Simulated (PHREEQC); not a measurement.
Part of a PHREEQC output (ion-association model, wateq4f.dat) (species under 1e-09 mol/kgw left out):

```
Initial solution 1.

-----------------------------Solution composition------------------------------

	Elements           Molality       Moles

	Cl                1.100e-02   1.100e-02
	Cu(2)             5.500e-03   5.500e-03
	Na                1.980e-03   1.980e-03
	P                 9.900e-04   9.900e-04

----------------------------Description of solution----------------------------

                                       pH  =   5.572      Charge balance
                                       pe  =   4.000
                        Activity of water  =   1.000
                 Ionic strength (mol/kgw)  =   1.669e-02
                       Mass of water (kg)  =   1.000e+00
                 Total alkalinity (eq/kg)  =   9.900e-04
                       Temperature (°C)  =  45.00
                  Electrical balance (eq)  =   2.929e-17
 Percent error, 100*(Cat-|An|)/(Cat+|An|)  =   0.00
                               Iterations  =   9
                                  Total H  = 1.110153e+02
                                  Total O  = 5.551113e+01

----------------------------Distribution of species----------------------------

                                               Log       Log       Log    mole V
   Species          Molality    Activity  Molality  Activity     Gamma  cm³/mol

   H+              3.002e-06   2.680e-06    -5.523    -5.572    -0.049      0.00
   OH-             1.680e-08   1.465e-08    -7.775    -7.834    -0.059     (0)
   H2O             5.551e+01   9.997e-01     1.744    -0.000     0.000     18.19
Cl            1.100e-02
   Cl-             1.081e-02   9.429e-03    -1.966    -2.026    -0.059     (0)
   CuCl+           1.919e-04   1.678e-04    -3.717    -3.775    -0.058     (0)
   CuCl2           1.036e-06   1.040e-06    -5.984    -5.983     0.002     (0)
Cu(2)         5.500e-03
   Cu+2            4.358e-03   2.641e-03    -2.361    -2.578    -0.218     (0)
   Cu2(OH)2+2      4.652e-04   2.729e-04    -3.332    -3.564    -0.232     (0)
   CuCl+           1.919e-04   1.678e-04    -3.717    -3.775    -0.058     (0)
   CuOH+           1.127e-05   9.850e-06    -4.948    -5.007    -0.058     (0)
   Cu(OH)2         7.647e-06   7.676e-06    -5.117    -5.115     0.002     (0)
   CuCl2           1.036e-06   1.040e-06    -5.984    -5.983     0.002     (0)
Na            1.980e-03
   Na+             1.980e-03   1.736e-03    -2.703    -2.760    -0.057     (0)
   NaHPO4-         8.303e-08   7.306e-08    -7.081    -7.136    -0.056     (0)
P             9.900e-04
   H2PO4-          9.532e-04   8.388e-04    -3.021    -3.076    -0.056     (0)
   HPO4-2          3.626e-05   2.159e-05    -4.441    -4.666    -0.225     (0)
   H3PO4           4.123e-07   4.139e-07    -6.385    -6.383     0.002     (0)
   NaHPO4-         8.303e-08   7.306e-08    -7.081    -7.136    -0.056     (0)

------------------------------Saturation indices-------------------------------

  Phase               SI** log IAP   log K(318 K,   1 atm)

  Atacamite         3.05      9.53    6.48  Cu2(OH)3Cl
  Cu(OH)2           0.63      8.57    7.94  Cu(OH)2
  Cu3(PO4)2         6.56    -30.29  -36.85  Cu3(PO4)2
  Cu3(PO4)2:3H2O    4.83    -30.29  -35.12  Cu3(PO4)2:3H2O
  H2(g)           -19.14    -22.37   -3.23  H2
  H2O(g)           -1.03     -0.00    1.03  H2O
  Halite           -6.41     -4.79    1.62  NaCl
  Melanothallite   -9.79     -6.63    3.16  CuCl2
  O2(g)           -38.57    -41.58   -3.01  O2
  Tenorite          1.65      8.57    6.92  CuO

**For a gas, SI = log10(fugacity). Fugacity = pressure * phi / 1 atm.
  For ideal gases, phi = 1.
```

Problem. What share of the Cu does its main species hold, and what mean charge does dissolved Cu carry?

Solution. Cu+2 holds 79 % of the Cu; over all its species the charge per Cu is 1.79.

No solid was allowed to form. Examples of supersaturated solids here: Atacamite, Cu(OH)2. Others may be too. Complexes and solids missing from the database can't appear. H3PO4, which wateq4f.dat lacks, is added to it with the constant of phreeqc.dat. Constants without temperature data keep their 25 °C values here. The database has no phosphate complexes of Cu. Rows of some solids may be left out of the saturation table. The pe isn't typed and stays at its default of 4, so the indices of metals, sulfur and redox gases mean little. Solids whose constants lack an enthalpy keep their 25 °C log K in the table.
